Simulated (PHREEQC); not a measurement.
0.01 mol of Quartz (SiO2) is brought to equilibrium with 1 kg of water holding 0.003 mol NaCl, at 25 °C, the pH being set by adding NaOH or HCl. Oxygen alone is held at its pressure in air (log pO2 = -0.68). The system is closed to CO2. The run lets Quartz precipitate or redissolve, and no other solid.

Model: ion-association model, wateq4f.dat, run in PHREEQC.

Predict H3SiO4- (mol/kgw) at pH = 4, 6.5, 9.


| pH | H3SiO4- (mol/kgw) |
|---|---|
| 4 | 1.64e-10 |
| 6.5 | 5.18e-8 |
| 9 | 1.64e-5 |

Complexes and solids missing from the database can't appear.
